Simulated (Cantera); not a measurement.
What does this Cantera script print?

```python
import numpy as np
import cantera as ct

gas_names = """
    O2 N2
""".split()
cond_names = """
    B(b) BN(s) B2O3(L)
""".split()


def load(file, names, dense=False):
    # The tables refer to 1 bar. Condensed volumes are neglected.
    table = {s.name: s for s in ct.Species.list_from_file(file)}
    out = []
    for n in names:
        d = dict(table[n].input_data)
        d["thermo"] = dict(d["thermo"], **{"reference-pressure": 1e5})
        if dense:
            d["equation-of-state"] = {"model": "constant-volume", "density": "1e6 g/cm^3"}
        out.append(ct.Species.from_dict(d))
    return out


species = {s.name: s for s in load("nasa_gas.yaml", gas_names) + load("nasa_condensed.yaml", cond_names)}
T = 1075
g = {n: (s.thermo.h(T) - T * s.thermo.s(T)) / (ct.gas_constant * T * np.log(10)) for n, s in species.items()}
valid = cond_names  # the entries whose range holds T


def stable(la, lb):
    # potentials (over RT ln 10) of the two non-metals from log10 p(O2) and log10 p(N2) in bar
    mu = {}
    mu["O"] = (g["O2"] + la) / 2
    mu["N"] = (g["N2"] + lb) / 2
    cost = {}
    for n in valid:
        c = species[n].composition
        cost[n] = (g[n] - sum(c.get(e, 0) * m for e, m in mu.items())) / c["B"]
    return min(cost, key=cost.get)


results = []
for lb in [0, -1.5, -3, -4.5, -6, -7.5, -9, -10.5, -12, -13.5, -15, -16.5, -18, -19.5, -21]:
    row = [stable(la, lb) for la in [-29, -27.4, -25.8, -24.2, -22.6, -20.9, -19.3, -17.7, -16.1, -14.5, -12.9, -11.3, -9.7, -8.1, -6.4, -4.8, -3.2, -1.6, 0]]
    results.append(row)
    print(f"{lb:6.1f}  " + " ".join(f"{valid.index(n):x}" for n in row))
print("key: " + ", ".join(f"{i:x} {n}" for i, n in enumerate(valid)))
```

It prints:

```
   0.0  1 1 1 1 1 2 2 2 2 2 2 2 2 2 2 2 2 2 2
  -1.5  1 1 1 1 2 2 2 2 2 2 2 2 2 2 2 2 2 2 2
  -3.0  1 1 1 2 2 2 2 2 2 2 2 2 2 2 2 2 2 2 2
  -4.5  1 1 1 2 2 2 2 2 2 2 2 2 2 2 2 2 2 2 2
  -6.0  1 1 2 2 2 2 2 2 2 2 2 2 2 2 2 2 2 2 2
  -7.5  1 1 2 2 2 2 2 2 2 2 2 2 2 2 2 2 2 2 2
  -9.0  1 2 2 2 2 2 2 2 2 2 2 2 2 2 2 2 2 2 2
 -10.5  2 2 2 2 2 2 2 2 2 2 2 2 2 2 2 2 2 2 2
 -12.0  2 2 2 2 2 2 2 2 2 2 2 2 2 2 2 2 2 2 2
 -13.5  2 2 2 2 2 2 2 2 2 2 2 2 2 2 2 2 2 2 2
 -15.0  2 2 2 2 2 2 2 2 2 2 2 2 2 2 2 2 2 2 2
 -16.5  2 2 2 2 2 2 2 2 2 2 2 2 2 2 2 2 2 2 2
 -18.0  2 2 2 2 2 2 2 2 2 2 2 2 2 2 2 2 2 2 2
 -19.5  2 2 2 2 2 2 2 2 2 2 2 2 2 2 2 2 2 2 2
 -21.0  2 2 2 2 2 2 2 2 2 2 2 2 2 2 2 2 2 2 2
key: 0 B(b), 1 BN(s), 2 B2O3(L)
```

Source: NASA polynomial tables (part measured, part estimated), evaluated in Cantera.
